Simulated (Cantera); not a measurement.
Predominance diagram of Sr at 1625 K against the partial pressures of O₂ and F₂ (log10, bar). Source: NASA polynomial tables (part measured, part estimated), evaluated in Cantera. Candidates: Sr(l), SrF₂(s), SrO(s). Only these pure phases compete in this equilibrium. Not in the tables: the peroxide, oxide halides.

Which phase is stable at these pairs, and which metal-bearing vapour leads over it? (-15.3, -6.8); (-12.4, -1.7); (-12.4, -5.1); (-0.7, -17); (-8, -3.4); (-3.6, -11.9); (0, -11.9)


```
log p(O₂)  log p(F₂)    phase  chief vapour  log p (bar)
---------  ---------  -------  ------------  -----------
-15.3           -6.8  SrF₂(s)          SrF₂         -4.6
-12.4           -1.7  SrF₂(s)          SrF₂         -4.6
-12.4           -5.1  SrF₂(s)          SrF₂         -4.6
-0.7             -17  SrF₂(s)          SrF₂         -4.6
-8              -3.4  SrF₂(s)          SrF₂         -4.6
-3.6           -11.9  SrF₂(s)          SrF₂         -4.6
0              -11.9  SrF₂(s)          SrF₂         -4.6
```
